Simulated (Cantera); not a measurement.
An adiabatic, constant-volume homogeneous reactor starts with CH4 : O2 : N2 = 1 : 1.54 : 14 (molar parts), equivalence ratio 1.3, at 1675 K and 20.0 bar. Integrator tolerance rtol = 1e-08.

Detailed kinetics in Cantera: GRI-Mech 3.0 (53 species, 325 reactions). The pressure lies above the range GRI-Mech 3.0 was tuned for (to about 10 atm).

Problem. What does this change do: pressure from 20.0 bar to 11.0 bar?

Solution. 
```json
[
 {"quantity": "time of steepest temperature rise", "before": "53.7 µs", "after": "84.5 µs"},
 {"quantity": "temperature at 0.300 s", "before": "2735 K", "after": "2722 K"},
 {"quantity": "equilibrium temperature", "before": "2735 K", "after": "2722 K"},
 {"quantity": "x(CH4) at 0.300 s", "before": "4.84e-12 (gas-phase equilibrium 5.50e-12)", "after": "1.59e-12 (gas-phase equilibrium 1.82e-12)"},
 {"quantity": "x(O2) at 0.300 s", "before": "0.000181 (gas-phase equilibrium 0.000181)", "after": "0.000285 (gas-phase equilibrium 0.000285)"},
 {"quantity": "x(HO2) at 0.300 s", "before": "2.95e-7 (gas-phase equilibrium 2.95e-7)", "after": "3.45e-7 (gas-phase equilibrium 3.45e-7)"},
 {"quantity": "x(H2O) at 0.300 s", "before": "0.0949 (gas-phase equilibrium 0.0949)", "after": "0.0941 (gas-phase equilibrium 0.0941)"},
 {"quantity": "x(CH2O) at 0.300 s", "before": "9.76e-9 (gas-phase equilibrium 9.76e-9)", "after": "5.44e-9 (gas-phase equilibrium 5.44e-9)"},
 {"quantity": "x(H2O2) at 0.300 s", "before": "8.29e-8 (gas-phase equilibrium 8.29e-8)", "after": "7.45e-8 (gas-phase equilibrium 7.45e-8)"}
]
```

Problem. What does this change do: N2 14 to 40 parts?

Solution. 
```csv
quantity,before,after
time of steepest temperature rise,53.7 µs,0.153 ms
temperature at 0.300 s,2735 K,2140 K
equilibrium temperature,2735 K,2140 K
x(CH4) at 0.300 s,4.84e-12 (gas-phase equilibrium 5.50e-12),2.81e-12 (gas-phase equilibrium 3.12e-12)
x(O2) at 0.300 s,0.000181 (gas-phase equilibrium 0.000181),4.35e-7 (gas-phase equilibrium 4.35e-7)
x(HO2) at 0.300 s,2.95e-7 (gas-phase equilibrium 2.95e-7),3.64e-10 (gas-phase equilibrium 3.64e-10)
x(H2O) at 0.300 s,0.0949 (gas-phase equilibrium 0.0949),0.0377 (gas-phase equilibrium 0.0377)
x(CH2O) at 0.300 s,9.76e-9 (gas-phase equilibrium 9.76e-9),1.15e-9 (gas-phase equilibrium 1.15e-9)
x(H2O2) at 0.300 s,8.29e-8 (gas-phase equilibrium 8.29e-8),3.62e-10 (gas-phase equilibrium 3.62e-10)
```
